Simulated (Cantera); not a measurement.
Charge: 1 mol acetone, 0.03 mol H2O, equilibrated at 1002 °C and 38.0 bar.

These are equilibrium values from Cantera (NASA tables, ideal gas, pure condensed phases), not measurements of a reactor. Candidate condensed phases: C, C6H6, C7H8, C8H18, H2O; 110 gas species. The feed counts by its element totals alone. The ideal-gas law is rough above about 30 bar. The numbers say what is thermodynamically allowed, not how fast it happens.

Base state: H2 0.588, CO 0.220, CH4 0.122, H2O 0.0572, CO2 0.0128, C2H6 3.01e-5, C2H4 2.04e-5 (mole fractions); condensed: C(graphite).

### Question
What changes in the equilibrium state with this change: temperature from 1002 °C to 2602 °C?

### Answer
```tsv
species	before	after
H2	0.588	0.700
CO	0.220	0.252
C2H2 (acetylene)	2.26e-7	0.0298
CH4	0.122	0.00167
H2O	0.0572	7.34e-5
H	9.17e-8	0.0144
CO2	0.0128	3.71e-6
C4H2	<1e-9	0.000529
C2H	<1e-9	8.71e-5
C2H2 (vinylidene)	<1e-9	6.95e-5
C3H3 (propargyl)	<1e-9	5.84e-5
C(graphite), mol	1.79	1.70
```

### Question
What changes in the equilibrium state with this change: temperature from 1002 °C to 850 °C?

### Answer
| species | before | after |
|---|---|---|
| H2 | 0.588 | 0.452 |
| CH4 | 0.122 | 0.228 |
| H2O | 0.0572 | 0.149 |
| CO2 | 0.0128 | 0.0396 |
| CO | 0.220 | 0.131 |
| C2H4 | 2.04e-5 | 7.54e-6 |
| C2H6 | 3.01e-5 | 5.34e-5 |
| C(graphite), mol | 1.79 | 1.86 |

### Question
What changes in the equilibrium state with this change: temperature from 1002 °C to 1125 °C?

### Answer
| species | before | after |
|---|---|---|
| H2 | 0.588 | 0.654 |
| CO | 0.220 | 0.247 |
| CH4 | 0.122 | 0.0710 |
| H2O | 0.0572 | 0.0233 |
| CO2 | 0.0128 | 0.00406 |
| C2H6 | 3.01e-5 | 1.70e-5 |
| C2H4 | 2.04e-5 | 3.40e-5 |
| C(graphite), mol | 1.79 | 1.81 |
